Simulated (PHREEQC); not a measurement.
Make-up at 20 °C: 0.056 mol/kgw Na2CO3, 0.0048 mol/kgw K2SO4 and 2.2e-07 mol/kgw K2SiO3. Closed to the air; pH follows from the charge balance.

The numbers come from PHREEQC with the ion-association model, phreeqc.dat.

### Question
Give the saturation index SI = log(IAP/K) of Quartz (SiO2), SiO2(a) (SiO2), Chalcedony (SiO2), before anything precipitates. Which could form?

### Answer
Quartz -4.16; SiO2(a) -5.46; Chalcedony -4.61. All of them are undersaturated. (pH 11.32.)
